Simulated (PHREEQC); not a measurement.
PHREEQC input (ion-association model, wateq4f.dat):

```
SOLUTION 1
  temp 74
  units mol/kgw
  pH 7 charge
  N(5) 0.22
  Ni 0.11
  Br 4.5e-05
  K 4.5e-05
  Cl 8.4e-05
  Mn(2) 4.2e-05
END
```

Output (species under 1e-08 mol/kgw left out):

```
Initial solution 1.

-----------------------------Solution composition------------------------------

	Elements           Molality       Moles

	Br                4.500e-05   4.500e-05
	Cl                8.400e-05   8.400e-05
	K                 4.500e-05   4.500e-05
	Mn(2)             4.200e-05   4.200e-05
	N(5)              2.200e-01   2.200e-01
	Ni                1.100e-01   1.100e-01

----------------------------Description of solution----------------------------

                                       pH  =   5.051      Charge balance
                                       pe  =   4.000
                        Activity of water  =   0.994
                 Ionic strength (mol/kgw)  =   3.301e-01
                       Mass of water (kg)  =   1.000e+00
                 Total alkalinity (eq/kg)  =  -8.877e-16
                       Temperature (°C)  =  74.00
                  Electrical balance (eq)  =   8.125e-14
 Percent error, 100*(Cat-|An|)/(Cat+|An|)  =   0.00
                               Iterations  =   7
                                  Total H  = 1.110125e+02
                                  Total O  = 5.616623e+01

----------------------------Distribution of species----------------------------

                                               Log       Log       Log    mole V
   Species          Molality    Activity  Molality  Activity     Gamma  cm³/mol

   H+              1.167e-05   8.891e-06    -4.933    -5.051    -0.118      0.00
   OH-             3.249e-08   2.084e-08    -7.488    -7.681    -0.193     (0)
   H2O             5.551e+01   9.944e-01     1.744    -0.002     0.000     18.47
Br            4.500e-05
   Br-             4.138e-05   2.931e-05    -4.383    -4.533    -0.150     (0)
   NiBr+           3.623e-06   2.567e-06    -5.441    -5.591    -0.150     (0)
Cl            8.400e-05
   Cl-             7.897e-05   5.123e-05    -4.103    -4.290    -0.188     (0)
   NiCl+           5.030e-06   3.563e-06    -5.298    -5.448    -0.150     (0)
K             4.500e-05
   K+              4.500e-05   2.919e-05    -4.347    -4.535    -0.188     (0)
Mn(2)         4.200e-05
   Mn+2            4.134e-05   1.041e-05    -4.384    -4.982    -0.599     (0)
   Mn(NO3)2        6.593e-07   7.114e-07    -6.181    -6.148     0.033     (0)
N(5)          2.200e-01
   NO3-            2.200e-01   1.373e-01    -0.658    -0.862    -0.205     (0)
   Mn(NO3)2        6.593e-07   7.114e-07    -6.181    -6.148     0.033     (0)
Ni            1.100e-01
   Ni+2            1.100e-01   2.769e-02    -0.959    -1.558    -0.599     (0)
   NiOH+           1.163e-05   8.240e-06    -4.934    -5.084    -0.150     (0)
   NiCl+           5.030e-06   3.563e-06    -5.298    -5.448    -0.150     (0)
   NiBr+           3.623e-06   2.567e-06    -5.441    -5.591    -0.150     (0)

------------------------------Saturation indices-------------------------------

  Phase               SI** log IAP   log K(347 K,   1 atm)

  Birnessite      -20.38     23.22   43.60  MnO2
  Bunsenite        -1.43      8.54    9.98  NiO
  H2(g)           -18.10    -21.43   -3.33  H2
  H2O(g)           -0.42     -0.00    0.42  H2O
  Hausmannite     -17.17     33.45   50.62  Mn3O4
  Manganite       -11.17     14.17   25.34  MnOOH
  MnCl2:4H2O      -18.08    -13.57    4.51  MnCl2:4H2O
  Ni(OH)2          -5.41      8.54   13.95  Ni(OH)2
  Nsutite         -19.35     23.22   42.56  MnO2
  O2(g)           -32.84    -35.94   -3.10  O2
  Pyrochroite     -10.09      5.11   15.20  Mn(OH)2
  Pyrolusite      -11.43     23.22   34.64  MnO2

**For a gas, SI = log10(fugacity). Fugacity = pressure * phi / 1 atm.
  For ideal gases, phi = 1.
```

No solid was allowed to form. Species that the database lacks are ignored. Constants without temperature data keep their 25 °C values here. Rows of some solids may be left out of the saturation table. The pe isn't typed and stays at its default of 4, so the indices of metals, sulfur and redox gases mean little. Solids whose constants lack an enthalpy keep their 25 °C log K in the table.
